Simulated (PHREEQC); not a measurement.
PHREEQC input (ion-association model, phreeqc.dat):

```
SOLUTION 1
  temp 25
  units mmol/kgw
  pH 7 charge
  N(5) 140
  C(4) 1 CO2(g) 0
END
```

Output (species under 1e-10 mol/kgw left out):

```
Initial solution 1.

-----------------------------Solution composition------------------------------

	Elements           Molality       Moles

	C(4)              3.281e-02   3.281e-02  Equilibrium with CO2(g)
	N(5)              1.400e-01   1.400e-01

----------------------------Description of solution----------------------------

                                       pH  =   0.944      Charge balance
                                       pe  =   4.000
    Specific Conductance (µS/cm,  25°C)  = 47910
                        Density (g/cm³)  =   1.00198
                               Volume (L)  =   1.00827
                        Activity of water  =   0.995
                 Ionic strength (mol/kgw)  =   1.400e-01
                       Mass of water (kg)  =   1.000e+00
                 Total alkalinity (eq/kg)  =  -1.400e-01
                       Total CO2 (mol/kg)  =   3.281e-02
                       Temperature (°C)  =  25.00
                  Electrical balance (eq)  =   8.951e-14
 Percent error, 100*(Cat-|An|)/(Cat+|An|)  =   0.00
                               Iterations  =  12
                                  Total H  = 1.111524e+02
                                  Total O  = 5.599183e+01

----------------------------Distribution of species----------------------------

                                               Log       Log       Log    mole V
   Species          Molality    Activity  Molality  Activity     Gamma  cm³/mol

   H+              1.400e-01   1.136e-01    -0.854    -0.944    -0.091      0.00
   H2O             5.551e+01   9.947e-01     1.744    -0.002     0.000     18.07
C(4)          3.281e-02
   CO2             3.277e-02   3.384e-02    -1.485    -1.471     0.014     34.43
   (CO2)2          2.035e-05   2.102e-05    -4.691    -4.677     0.014     68.87
   HCO3-           1.716e-07   1.317e-07    -6.766    -6.880    -0.115     25.33
N(5)          1.400e-01
   NO3-            1.400e-01   1.016e-01    -0.854    -0.993    -0.139     29.82

------------------------------Saturation indices-------------------------------

  Phase               SI** log IAP   log K(298 K,   1 atm)

  CO2(g)           -0.00     -1.47   -1.47  CO2	 Pressure   1.0 atm, phi 0.994
  H2(g)            -9.94    -13.04   -3.10  H2
  H2O(g)           -1.51     -0.00    1.50  H2O
  O2(g)           -63.41    -66.31   -2.89  O2

**For a gas, SI = log10(fugacity). Fugacity = pressure * phi / 1 atm.
  For ideal gases, phi = 1.
```

No solid was allowed to form. Species that the database lacks are ignored. Rows of some solids may be left out of the saturation table. The pe isn't typed and stays at its default of 4, so the indices of metals, sulfur and redox gases mean little.
